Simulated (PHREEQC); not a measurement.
A solution holds 0.018 mol/kgw NiSO4, at 20 °C. Closed to the air; pH follows from the charge balance.

The numbers come from PHREEQC with the ion-association model, wateq4f.dat.

Question: Give the saturation index SI = log(IAP/K) of Morenosite (NiSO4:7H2O), Ni4(OH)6SO4 (Ni4(OH)6SO4), Ni(OH)2 (Ni(OH)2), before anything precipitates. Which could form?

Answer: Morenosite -2.10; Ni4(OH)6SO4 -5.98; Ni(OH)2 -0.25. All of them are undersaturated. (pH 6.21.)

A positive SI says that a solid can form, not how fast.
